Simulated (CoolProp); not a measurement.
A single-stage vapour-compression cycle with the fluid: evaporating at 327.15 K (dew point), condensing at 386.15 K (bubble point), superheat 2 K, subcooling 8 K, compressor efficiency 0.9, no pressure losses. The same conditions are run with several fluids, on thermodynamics alone (safety and materials aside).

Model: reference Helmholtz-energy equation of state of each fluid (R114: Platzer 1990; isobutene: Lemmon 2005; water: Wagner 2002; dimethyl ether: Wu 2011; acetone: Lemmon 2006), in CoolProp. The equations of Platzer and Polt are older, rougher fits.

Rank R114, isobutene, water, dimethyl ether, acetone by cooling COP, highest first.

acetone (4.33), water (4.06), isobutene (3.41), dimethyl ether (3.31), R114 (3.25)

| fluid | pressure ratio | discharge temperature (K) | refrigerating effect (kJ/kg) | volumetric capacity (kJ/m³) |
|---|---|---|---|---|
| R114 | 3.68 | 386.2 | 60.6 | 2150 |
| isobutene | 3.45 | 386.1 | 185 | 3010 |
| water | 10.5 | 603.9 | 2160 | 215 |
| dimethyl ether | 3.31 | 400.8 | 207 | 5430 |
| acetone | 5.44 | 400.6 | 389 | 818 |

The compression ends wet for: R114; isobutene.
